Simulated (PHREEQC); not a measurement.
PHREEQC input (Pitzer model, pitzer.dat):

```
SOLUTION 1
  temp 20
  units mol/kgw
  pH 7 charge
  Cl 11.28
  Li 5.8
  Sr 0.74
  Na 4
END
```

Output (species under 1e-12 mol/kgw left out):

```
Initial solution 1.

-----------------------------Solution composition------------------------------

	Elements           Molality       Moles

	Cl                1.128e+01   1.128e+01
	Li                5.800e+00   5.800e+00
	Na                4.000e+00   4.000e+00
	Sr                7.400e-01   7.400e-01

----------------------------Description of solution----------------------------

                                       pH  =   5.283      Charge balance
                                       pe  =   4.000
    Specific Conductance (µS/cm,  20°C)  = 226518
                        Density (g/cm³)  =   1.27562
                               Volume (L)  =   1.25191
                        Activity of water  =   0.379
                 Ionic strength (mol/kgw)  =   1.202e+01
                       Mass of water (kg)  =   1.000e+00
                 Total alkalinity (eq/kg)  =   4.967e-16
                       Temperature (°C)  =  20.00
                  Electrical balance (eq)  =  -3.997e-15
 Percent error, 100*(Cat-|An|)/(Cat+|An|)  =  -0.00
                               Iterations  =  17
                         Gamma iterations  =   8
                      Osmotic coefficient  =   2.46874
                         Density of water  =   0.99820
                                  Total H  = 1.110124e+02
                                  Total O  = 5.550622e+01

----------------------------Distribution of species----------------------------

                                                    MacInnes  MacInnes
                                MacInnes       Log       Log       Log    mole V
   Species          Molality    Activity  Molality  Activity     Gamma  cm³/mol

   OH-             2.224e-08   4.973e-10    -7.653    -9.303    -1.650     11.87
   H+              2.224e-08   5.216e-06    -7.653    -5.283     2.370      0.00
   H2O             5.551e+01   3.789e-01     1.744    -0.421     0.000     18.05
Cl            1.128e+01
   Cl-             1.128e+01   8.933e+00     1.052     0.951    -0.101     20.74
Li            5.800e+00
   Li+             5.800e+00   9.841e+02     0.763     2.993     2.230      0.16
Na            4.000e+00
   Na+             4.000e+00   9.421e+01     0.602     1.974     1.372      2.36
Sr            7.400e-01
   Sr+2            7.400e-01   4.562e+02    -0.131     2.659     2.790      7.80

------------------------------Saturation indices-------------------------------

  Phase               SI** log IAP   log K(293 K,   1 atm)

  H2O(g)           -2.06     -0.42    1.63  H2O
  Halite            1.36      2.93    1.57  NaCl

**For a gas, SI = log10(fugacity). Fugacity = pressure * phi / 1 atm.
  For ideal gases, phi = 1.
```

Precipitation was switched off in this run. Examples of supersaturated solids here: Halite. Others may be too. Rows of some solids may be left out of the saturation table. The pe isn't typed and stays at its default of 4, so the indices of metals, sulfur and redox gases mean little.
